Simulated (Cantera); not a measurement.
What does this Cantera script print?

```python
import numpy as np
import cantera as ct

gas_names = """
    C CN CO CO2 C2 CCN CNC C2N2 C2O C3 C3O2 C4 C4N2 C5 N NCO NO NO2 NO3 N2 N2O O O2 O3 Si SiC SiC2 SiN
    SiO SiO2 Si2 Si2C Si2N Si3
""".split()
cond_names = """
    C(gr) Si(cr) Si(L) SiC(b) SiO2(Lqz) SiO2(hqz) SiO2(L) Si2N2O(s) Si3N4(a)
""".split()


# ... load() reads the species with a 1 bar reference pressure and builds the phases ...
atoms = {
    'Si': {'Si': 1},
    'O2': {'O': 2},
    'N2': {'N': 2},
    'CO2': {'C': 1, 'O': 2},
}
top_T = {'C(gr)': 4500, 'SiC(b)': 3050, 'Si2N2O(s)': 2100, 'Si3N4(a)': 2400}  # K; cautious upper limits of use, not melting points


# ... equilibrate(T, P, feed) seeds the gas with the atoms and calls Mixture.equilibrate('TP', solver="vcs", rtol=1e-11, max_steps=5000) ...
results = []
P = 1000  # Pa
for T in [1200, 1250, 1300, 1350, 1400, 1450, 1500, 1550, 1600, 1650, 1700, 1750, 1800]:
    for m in [0.03, 0.043, 0.061, 0.087, 0.12, 0.18, 0.25, 0.36, 0.52, 0.75, 1.1, 1.5, 2.2]:
        feed = {'Si': 1, 'O2': m, 'N2': 5.5, 'CO2': 0.012}  # mol
        mix = equilibrate(T, P, feed)
        results.append((T, P, feed, dict(zip(mix.species_names, mix.species_moles))))

for T, P, feed, n in results:
    print(f"{T:7g} {feed['O2']:10.4g}  " + (" + ".join(c for c in cond_names if n.get(c, 0) > 1e-12) or "gas only"))
```

It prints:

```
   1200       0.03  C(gr) + Si2N2O(s) + Si3N4(a)
   1200      0.043  C(gr) + Si2N2O(s) + Si3N4(a)
   1200      0.061  C(gr) + Si2N2O(s) + Si3N4(a)
   1200      0.087  C(gr) + Si2N2O(s) + Si3N4(a)
   1200       0.12  C(gr) + Si2N2O(s) + Si3N4(a)
   1200       0.18  C(gr) + Si2N2O(s) + Si3N4(a)
   1200       0.25  SiO2(hqz) + Si2N2O(s)
   1200       0.36  SiO2(hqz) + Si2N2O(s)
   1200       0.52  SiO2(hqz) + Si2N2O(s)
   1200       0.75  SiO2(hqz) + Si2N2O(s)
   1200        1.1  SiO2(hqz)
   1200        1.5  SiO2(hqz)
   1200        2.2  SiO2(hqz)
   1250       0.03  C(gr) + Si2N2O(s) + Si3N4(a)
   1250      0.043  C(gr) + Si2N2O(s) + Si3N4(a)
   1250      0.061  C(gr) + Si2N2O(s) + Si3N4(a)
   1250      0.087  C(gr) + Si2N2O(s) + Si3N4(a)
   1250       0.12  C(gr) + Si2N2O(s) + Si3N4(a)
   1250       0.18  C(gr) + Si2N2O(s) + Si3N4(a)
   1250       0.25  SiO2(hqz) + Si2N2O(s)
   1250       0.36  SiO2(hqz) + Si2N2O(s)
   1250       0.52  SiO2(hqz) + Si2N2O(s)
   1250       0.75  SiO2(hqz) + Si2N2O(s)
   1250        1.1  SiO2(hqz)
   1250        1.5  SiO2(hqz)
   1250        2.2  SiO2(hqz)
   1300       0.03  C(gr) + Si2N2O(s) + Si3N4(a)
   1300      0.043  C(gr) + Si2N2O(s) + Si3N4(a)
   1300      0.061  C(gr) + Si2N2O(s) + Si3N4(a)
   1300      0.087  C(gr) + Si2N2O(s) + Si3N4(a)
   1300       0.12  C(gr) + Si2N2O(s) + Si3N4(a)
   1300       0.18  C(gr) + Si2N2O(s) + Si3N4(a)
   1300       0.25  SiO2(hqz) + Si2N2O(s)
   1300       0.36  SiO2(hqz) + Si2N2O(s)
   1300       0.52  SiO2(hqz) + Si2N2O(s)
   1300       0.75  SiO2(hqz) + Si2N2O(s)
   1300        1.1  SiO2(hqz)
   1300        1.5  SiO2(hqz)
   1300        2.2  SiO2(hqz)
   1350       0.03  C(gr) + Si2N2O(s) + Si3N4(a)
   1350      0.043  C(gr) + Si2N2O(s) + Si3N4(a)
   1350      0.061  C(gr) + Si2N2O(s) + Si3N4(a)
   1350      0.087  C(gr) + Si2N2O(s) + Si3N4(a)
   1350       0.12  C(gr) + Si2N2O(s) + Si3N4(a)
   1350       0.18  C(gr) + Si2N2O(s) + Si3N4(a)
   1350       0.25  SiO2(hqz) + Si2N2O(s)
   1350       0.36  SiO2(hqz) + Si2N2O(s)
   1350       0.52  SiO2(hqz) + Si2N2O(s)
   1350       0.75  SiO2(hqz) + Si2N2O(s)
   1350        1.1  SiO2(hqz)
   1350        1.5  SiO2(hqz)
   1350        2.2  SiO2(hqz)
   1400       0.03  SiC(b) + Si2N2O(s) + Si3N4(a)
   1400      0.043  SiC(b) + Si2N2O(s) + Si3N4(a)
   1400      0.061  SiC(b) + Si2N2O(s) + Si3N4(a)
   1400      0.087  SiC(b) + Si2N2O(s) + Si3N4(a)
   1400       0.12  SiC(b) + Si2N2O(s) + Si3N4(a)
   1400       0.18  SiC(b) + Si2N2O(s) + Si3N4(a)
   1400       0.25  SiO2(hqz) + Si2N2O(s)
   1400       0.36  SiO2(hqz) + Si2N2O(s)
   1400       0.52  SiO2(hqz) + Si2N2O(s)
   1400       0.75  SiO2(hqz) + Si2N2O(s)
   1400        1.1  SiO2(hqz)
   1400        1.5  SiO2(hqz)
   1400        2.2  SiO2(hqz)
   1450       0.03  SiC(b) + Si2N2O(s) + Si3N4(a)
   1450      0.043  SiC(b) + Si2N2O(s) + Si3N4(a)
   1450      0.061  SiC(b) + Si2N2O(s) + Si3N4(a)
   1450      0.087  SiC(b) + Si2N2O(s) + Si3N4(a)
   1450       0.12  SiC(b) + Si2N2O(s) + Si3N4(a)
   1450       0.18  SiC(b) + Si2N2O(s) + Si3N4(a)
   1450       0.25  SiO2(hqz) + Si2N2O(s)
   1450       0.36  SiO2(hqz) + Si2N2O(s)
   1450       0.52  SiO2(hqz) + Si2N2O(s)
   1450       0.75  SiO2(hqz) + Si2N2O(s)
   1450        1.1  SiO2(hqz)
   1450        1.5  SiO2(hqz)
   1450        2.2  SiO2(hqz)
   1500       0.03  SiC(b) + Si2N2O(s) + Si3N4(a)
   1500      0.043  SiC(b) + Si2N2O(s) + Si3N4(a)
   1500      0.061  SiC(b) + Si2N2O(s) + Si3N4(a)
   1500      0.087  SiC(b) + Si2N2O(s) + Si3N4(a)
   1500       0.12  SiC(b) + Si2N2O(s) + Si3N4(a)
   1500       0.18  SiC(b) + Si2N2O(s) + Si3N4(a)
   1500       0.25  SiO2(hqz) + Si2N2O(s)
   1500       0.36  SiO2(hqz) + Si2N2O(s)
   1500       0.52  SiO2(hqz) + Si2N2O(s)
   1500       0.75  SiO2(hqz) + Si2N2O(s)
   1500        1.1  SiO2(hqz)
   1500        1.5  SiO2(hqz)
   1500        2.2  SiO2(hqz)
   1550       0.03  SiC(b) + Si2N2O(s) + Si3N4(a)
   1550      0.043  SiC(b) + Si2N2O(s) + Si3N4(a)
   1550      0.061  SiC(b) + Si2N2O(s) + Si3N4(a)
   1550      0.087  SiC(b) + Si2N2O(s) + Si3N4(a)
   1550       0.12  SiC(b) + Si2N2O(s) + Si3N4(a)
   1550       0.18  SiC(b) + Si2N2O(s) + Si3N4(a)
   1550       0.25  SiO2(hqz) + Si2N2O(s)
   1550       0.36  SiO2(hqz) + Si2N2O(s)
   1550       0.52  SiO2(hqz) + Si2N2O(s)
   1550       0.75  SiO2(hqz) + Si2N2O(s)
   1550        1.1  SiO2(hqz)
   1550        1.5  SiO2(hqz)
   1550        2.2  SiO2(hqz)
   1600       0.03  SiC(b) + Si2N2O(s) + Si3N4(a)
   1600      0.043  SiC(b) + Si2N2O(s) + Si3N4(a)
   1600      0.061  SiC(b) + Si2N2O(s) + Si3N4(a)
   1600      0.087  SiC(b) + Si2N2O(s) + Si3N4(a)
   1600       0.12  SiC(b) + Si2N2O(s) + Si3N4(a)
   1600       0.18  SiC(b) + Si2N2O(s) + Si3N4(a)
   1600       0.25  Si2N2O(s)
   1600       0.36  SiO2(hqz) + Si2N2O(s)
   1600       0.52  SiO2(hqz) + Si2N2O(s)
   1600       0.75  SiO2(hqz) + Si2N2O(s)
   1600        1.1  SiO2(hqz)
   1600        1.5  SiO2(hqz)
   1600        2.2  SiO2(hqz)
   1650       0.03  SiC(b) + Si2N2O(s) + Si3N4(a)
   1650      0.043  SiC(b) + Si2N2O(s) + Si3N4(a)
   1650      0.061  SiC(b) + Si2N2O(s) + Si3N4(a)
   1650      0.087  SiC(b) + Si2N2O(s) + Si3N4(a)
   1650       0.12  SiC(b) + Si2N2O(s) + Si3N4(a)
   1650       0.18  SiC(b) + Si2N2O(s) + Si3N4(a)
   1650       0.25  Si2N2O(s)
   1650       0.36  SiO2(hqz) + Si2N2O(s)
   1650       0.52  SiO2(hqz) + Si2N2O(s)
   1650       0.75  SiO2(hqz) + Si2N2O(s)
   1650        1.1  SiO2(hqz)
   1650        1.5  SiO2(hqz)
   1650        2.2  SiO2(hqz)
   1700       0.03  SiC(b) + Si2N2O(s) + Si3N4(a)
   1700      0.043  SiC(b) + Si2N2O(s) + Si3N4(a)
   1700      0.061  SiC(b) + Si2N2O(s) + Si3N4(a)
   1700      0.087  SiC(b) + Si2N2O(s) + Si3N4(a)
   1700       0.12  SiC(b) + Si2N2O(s) + Si3N4(a)
   1700       0.18  SiC(b) + Si2N2O(s) + Si3N4(a)
   1700       0.25  Si2N2O(s)
   1700       0.36  Si2N2O(s)
   1700       0.52  SiO2(L) + Si2N2O(s)
   1700       0.75  SiO2(L)
   1700        1.1  SiO2(L)
   1700        1.5  SiO2(L)
   1700        2.2  SiO2(L)
   1750       0.03  Si2N2O(s) + Si3N4(a)
   1750      0.043  Si2N2O(s) + Si3N4(a)
   1750      0.061  Si2N2O(s) + Si3N4(a)
   1750      0.087  Si2N2O(s) + Si3N4(a)
   1750       0.12  Si2N2O(s) + Si3N4(a)
   1750       0.18  Si2N2O(s) + Si3N4(a)
   1750       0.25  Si2N2O(s) + Si3N4(a)
   1750       0.36  Si2N2O(s)
   1750       0.52  SiO2(L)
   1750       0.75  SiO2(L)
   1750        1.1  SiO2(L)
   1750        1.5  SiO2(L)
   1750        2.2  SiO2(L)
   1800       0.03  SiC(b) + Si3N4(a)
   1800      0.043  SiC(b) + Si3N4(a)
   1800      0.061  Si3N4(a)
   1800      0.087  Si2N2O(s) + Si3N4(a)
   1800       0.12  Si2N2O(s) + Si3N4(a)
   1800       0.18  Si2N2O(s) + Si3N4(a)
   1800       0.25  Si2N2O(s) + Si3N4(a)
   1800       0.36  Si2N2O(s)
   1800       0.52  SiO2(L)
   1800       0.75  SiO2(L)
   1800        1.1  SiO2(L)
   1800        1.5  SiO2(L)
   1800        2.2  SiO2(L)
```

Cantera equilibrium calculation (NASA polynomials, part measured and part estimated; ideal gas, pure solids and liquids). N2 is the only nitrogen source here; it is nearly inert below about 1500 K, so the nitride shown seldom forms there in practice. Mutual solubility and eutectic melting of coexisting phases are not modelled. The tables hold silica as quartz up to 1696 K and as liquid above; real silica turns to tridymite and cristobalite and melts near 1996 K.
